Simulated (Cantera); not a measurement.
Standard-state values (1 bar) from the NASA 1993 polynomials, evaluated with Cantera. Values are per mole of reaction as written; species without (g) are pure solids or liquids, kept so even where they would boil at 1 bar.

### Question
Between 300 and 1123 K, where is each reaction favourable under standard conditions?
- 2 KOH(g) + 3 C₂H₂(g) + 6 H₂O(g) = 5 CH₃OH(g) + K₂CO₃

### Answer
- 2 KOH(g) + 3 C₂H₂(g) + 6 H₂O(g) = 5 CH₃OH(g) + K₂CO₃: ΔG° is -667 kJ at 300 K and 62 kJ at 1123 K; it changes sign between 1023 and 1073 K. ΔH° is -915 kJ and ΔS° -870 J/K at 1123 K.
